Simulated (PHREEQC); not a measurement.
PHREEQC input (ion-association model, wateq4f.dat):

```
SOLUTION 1
  temp 20
  units mmol/kgw
  pH 7 charge
  Cl 10.2
  Pb 5.1
END
```

Output:

```
Initial solution 1.

-----------------------------Solution composition------------------------------

	Elements           Molality       Moles

	Cl                1.020e-02   1.020e-02
	Pb                5.100e-03   5.100e-03

----------------------------Description of solution----------------------------

                                       pH  =   5.110      Charge balance
                                       pe  =   4.000
                        Activity of water  =   1.000
                 Ionic strength (mol/kgw)  =   1.354e-02
                       Mass of water (kg)  =   1.000e+00
                 Total alkalinity (eq/kg)  =   6.761e-14
                       Temperature (°C)  =  20.00
                  Electrical balance (eq)  =   8.703e-13
 Percent error, 100*(Cat-|An|)/(Cat+|An|)  =   0.00
                               Iterations  =   7
                                  Total H  = 1.110125e+02
                                  Total O  = 5.550623e+01

----------------------------Distribution of species----------------------------

                                               Log       Log       Log    mole V
   Species          Molality    Activity  Molality  Activity     Gamma  cm³/mol

   H+              8.587e-06   7.763e-06    -5.066    -5.110    -0.044      0.00
   OH-             9.853e-10   8.743e-10    -9.006    -9.058    -0.052     (0)
   H2O             5.551e+01   9.998e-01     1.744    -0.000     0.000     18.05
Cl            1.020e-02
   Cl-             9.315e-03   8.270e-03    -2.031    -2.083    -0.052     (0)
   PbCl+           8.625e-04   7.675e-04    -3.064    -3.115    -0.051     (0)
   PbCl2           1.103e-05   1.106e-05    -4.958    -4.956     0.001     (0)
   PbCl3-          7.913e-08   7.042e-08    -7.102    -7.152    -0.051     (0)
   PbCl4-2         4.273e-10   2.680e-10    -9.369    -9.572    -0.203     (0)
H(0)          8.948e-22
   H2              4.474e-22   4.488e-22   -21.349   -21.348     0.001     (0)
O(0)          0.000e+00
   O2              0.000e+00   0.000e+00   -51.327   -51.325     0.001     (0)
Pb            5.100e-03
   Pb+2            4.217e-03   2.645e-03    -2.375    -2.578    -0.203     (0)
   PbCl+           8.625e-04   7.675e-04    -3.064    -3.115    -0.051     (0)
   PbCl2           1.103e-05   1.106e-05    -4.958    -4.956     0.001     (0)
   PbOH+           7.462e-06   6.641e-06    -5.127    -5.178    -0.051     (0)
   Pb2OH+3         1.123e-06   3.932e-07    -5.950    -6.405    -0.456     (0)
   PbCl3-          7.913e-08   7.042e-08    -7.102    -7.152    -0.051     (0)
   PbCl4-2         4.273e-10   2.680e-10    -9.369    -9.572    -0.203     (0)
   Pb(OH)2         3.317e-10   3.327e-10    -9.479    -9.478     0.001     (0)
   Pb3(OH)4+2      4.987e-12   3.127e-12   -11.302   -11.505    -0.203     (0)
   Pb(OH)3-        5.528e-16   4.920e-16   -15.257   -15.308    -0.051     (0)
   Pb(OH)4-2       2.314e-22   1.451e-22   -21.636   -21.838    -0.203     (0)

------------------------------Saturation indices-------------------------------

  Phase               SI** log IAP   log K(293 K,   1 atm)

  Cotunnite        -1.90     -6.74   -4.84  PbCl2
  H2(g)           -18.22    -21.35   -3.13  H2
  H2O(g)           -1.64     -0.00    1.64  H2O
  Litharge         -5.28      7.64   12.92  PbO
  Massicot         -5.48      7.64   13.12  PbO
  Minium          -33.83     41.15   74.97  Pb3O4
  O2(g)           -48.47    -51.33   -2.85  O2
  Pb(OH)2          -0.68      7.64    8.32  Pb(OH)2
  Pb2O(OH)2       -10.92     15.28   26.20  PbO:Pb(OH)2
  Pb2O3           -27.54     33.50   61.04  Pb2O3
  PbMetal         -14.84    -10.58    4.26  Pb
  PbO:0.3H2O       -5.34      7.64   12.98  PbO:0.33H2O
  Plattnerite     -24.32     25.86   50.18  PbO2

**For a gas, SI = log10(fugacity). Fugacity = pressure * phi / 1 atm.
  For ideal gases, phi = 1.
```

No solid was allowed to form. Rows of some solids may be left out of the saturation table. The pe isn't typed and stays at its default of 4, so the indices of metals, sulfur and redox gases mean little.
